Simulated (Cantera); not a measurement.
Cantera run:

```python
import numpy as np
import cantera as ct

gas_names = [...]  # 87 gases of nasa_gas.yaml made of C, H, Si
cond_names = """
    C(gr) C6H6(L) C7H8(L) C8H18(L),n-octa Si(cr) Si(L) SiC(b)
""".split()


# ... load() reads the species with a 1 bar reference pressure and builds the phases ...
atoms = {
    'Si(CH3)4': {'Si': 1, 'C': 4, 'H': 12},
    'H2': {'H': 2},
}
top_T = {'C(gr)': 4500, 'SiC(b)': 3050}  # K; cautious upper limits of use, not melting points


# ... equilibrate(T, P, feed) seeds the gas with the atoms and calls Mixture.equilibrate('TP', solver="vcs", rtol=1e-11, max_steps=5000) ...
results = []
P = 1333.22  # Pa
for T in [1673, 1773, 1873, 1973, 2073, 2173, 2273, 2373, 2473]:
    for m in [6.8, 13, 24, 44, 82, 150, 290, 530]:
        feed = {'Si(CH3)4': 1, 'H2': m}  # mol
        mix = equilibrate(T, P, feed)
        results.append((T, P, feed, dict(zip(mix.species_names, mix.species_moles))))

for T, P, feed, n in results:
    print(f"{T:7g} {feed['H2']:10.4g}  " + (" + ".join(c for c in cond_names if n.get(c, 0) > 1e-12) or "gas only"))
```

It prints:

```
   1673        6.8  C(gr) + SiC(b)
   1673         13  C(gr) + SiC(b)
   1673         24  C(gr) + SiC(b)
   1673         44  C(gr) + SiC(b)
   1673         82  C(gr) + SiC(b)
   1673        150  C(gr) + SiC(b)
   1673        290  C(gr) + SiC(b)
   1673        530  C(gr) + SiC(b)
   1773        6.8  C(gr) + SiC(b)
   1773         13  C(gr) + SiC(b)
   1773         24  C(gr) + SiC(b)
   1773         44  C(gr) + SiC(b)
   1773         82  C(gr) + SiC(b)
   1773        150  C(gr) + SiC(b)
   1773        290  C(gr) + SiC(b)
   1773        530  C(gr) + SiC(b)
   1873        6.8  C(gr) + SiC(b)
   1873         13  C(gr) + SiC(b)
   1873         24  C(gr) + SiC(b)
   1873         44  C(gr) + SiC(b)
   1873         82  C(gr) + SiC(b)
   1873        150  C(gr) + SiC(b)
   1873        290  C(gr) + SiC(b)
   1873        530  C(gr) + SiC(b)
   1973        6.8  C(gr) + SiC(b)
   1973         13  C(gr) + SiC(b)
   1973         24  C(gr) + SiC(b)
   1973         44  C(gr) + SiC(b)
   1973         82  C(gr) + SiC(b)
   1973        150  C(gr) + SiC(b)
   1973        290  C(gr) + SiC(b)
   1973        530  C(gr) + SiC(b)
   2073        6.8  C(gr) + SiC(b)
   2073         13  C(gr) + SiC(b)
   2073         24  C(gr) + SiC(b)
   2073         44  C(gr) + SiC(b)
   2073         82  C(gr) + SiC(b)
   2073        150  C(gr) + SiC(b)
   2073        290  C(gr) + SiC(b)
   2073        530  C(gr) + SiC(b)
   2173        6.8  C(gr) + SiC(b)
   2173         13  C(gr) + SiC(b)
   2173         24  C(gr) + SiC(b)
   2173         44  C(gr) + SiC(b)
   2173         82  C(gr) + SiC(b)
   2173        150  C(gr) + SiC(b)
   2173        290  C(gr) + SiC(b)
   2173        530  C(gr)
   2273        6.8  C(gr) + SiC(b)
   2273         13  C(gr) + SiC(b)
   2273         24  C(gr) + SiC(b)
   2273         44  C(gr) + SiC(b)
   2273         82  C(gr) + SiC(b)
   2273        150  C(gr)
   2273        290  C(gr)
   2273        530  gas only
   2373        6.8  C(gr) + SiC(b)
   2373         13  C(gr) + SiC(b)
   2373         24  C(gr)
   2373         44  C(gr)
   2373         82  C(gr)
   2373        150  C(gr)
   2373        290  C(gr)
   2373        530  gas only
   2473        6.8  C(gr)
   2473         13  C(gr)
   2473         24  C(gr)
   2473         44  C(gr)
   2473         82  C(gr)
   2473        150  C(gr)
   2473        290  gas only
   2473        530  gas only
```

These are equilibrium values from Cantera (NASA tables, ideal gas, pure condensed phases), not measurements of a reactor.
